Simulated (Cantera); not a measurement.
Input (Python, Cantera):

```python
import numpy as np
import cantera as ct

gas = ct.Solution("gri30.yaml")
gas.TPX = 1425, 170000, {'CH4': 0.0074, 'O2': 0.0021, 'N2': 1}
reactor = ct.IdealGasConstPressureReactor(gas, energy="off", clone=False)
net = ct.ReactorNet([reactor])
net.rtol, net.atol = 1e-08, 1e-18
show = ['CH4', 'O2', 'HCN', 'NO', 'CH2O', 'H2', 'H2O2']
times = np.geomspace(2e-06, 200, 11)

steps = ct.SolutionArray(gas, extra=["t"])
rows = []
print(f"{'t/s':>10s}{'T/K':>9s}{'P/Pa':>11s}" + "".join(f"{s:>11s}" for s in show))
for t in times:
    while net.time < t:
        t_next = net.step()
        steps.append(gas.state, t=t_next)
    rows.append([np.interp(t, steps.t, y) for y in (steps.T, steps.P, *steps(*show).X.T)])
    print(f"{t:10.3e}{rows[-1][0]:9.1f}{rows[-1][1]:11.4g}" + "".join(f"{x:11.3e}" for x in rows[-1][2:]))
rate = np.gradient(steps.T, steps.t)
print("integrator steps:", len(steps.t))
if steps.T.max() > steps.T[0] + 200:
    print(f"time of steepest temperature rise: {steps.t[rate.argmax()]:.4e} s")
gas.TPX = 1425, 170000, {'CH4': 0.0074, 'O2': 0.0021, 'N2': 1}
gas.equilibrate("TP")
print(f"equilibrium (TP): T = {gas.T:.1f} K  " + "  ".join(f"{s} {gas[s].X[0]:.3e}" for s in show))
```

Result:

```
       t/s      T/K       P/Pa        CH4         O2        HCN         NO       CH2O         H2       H2O2
 2.000e-06   1425.0    1.7e+05  7.330e-03  2.080e-03  2.543e-21  3.959e-20  1.052e-13  2.068e-10  3.938e-14
 1.262e-05   1425.0    1.7e+05  7.330e-03  2.080e-03  1.509e-19  3.838e-18  5.793e-12  4.612e-09  1.112e-12
 7.962e-05   1425.0    1.7e+05  7.330e-03  2.080e-03  8.008e-18  8.093e-17  3.049e-10  4.237e-08  1.237e-11
 5.024e-04   1425.0    1.7e+05  7.330e-03  2.080e-03  3.503e-16  1.038e-15  1.375e-08  2.915e-07  5.220e-11
 3.170e-03   1425.0    1.7e+05  7.325e-03  2.080e-03  1.404e-14  2.073e-14  5.033e-07  2.169e-06  4.858e-11
 2.000e-02   1425.0    1.7e+05  7.278e-03  2.068e-03  3.446e-13  3.759e-13  7.109e-06  2.459e-05  5.904e-11
 1.262e-01   1425.0    1.7e+05  6.496e-03  1.808e-03  7.365e-11  4.117e-11  1.372e-05  6.623e-04  1.318e-10
 7.962e-01   1425.0    1.7e+05  3.377e-03  7.894e-05  1.663e-08  1.851e-09  2.774e-07  4.228e-03  1.336e-11
 5.024e+00   1425.0    1.7e+05  2.220e-03  6.110e-10  2.366e-08  4.971e-10  6.209e-09  6.015e-03  1.982e-16
 3.170e+01   1425.0    1.7e+05  7.955e-04  3.733e-15  3.711e-08  1.186e-10  1.857e-09  8.432e-03  4.591e-17
 2.000e+02   1425.0    1.7e+05  3.711e-04  1.246e-15  6.849e-08  6.696e-11  4.755e-10  1.028e-02  1.598e-17
integrator steps: 1857
equilibrium (TP): T = 1425.0 K  CH4 3.269e-05  O2 1.188e-25  HCN 3.019e-03  NO 7.010e-16  CH2O 4.060e-11  H2 1.290e-02  H2O2 5.174e-28
```

Computed with Cantera and GRI-Mech 3.0 (53 species, 325 reactions). GRI-Mech 3.0 stops at C3 and has no aromatics, soot or wall deposition, so with more carbon than oxygen in the feed, carbon stays in small species such as C2H2 where larger ones or solid carbon would form.
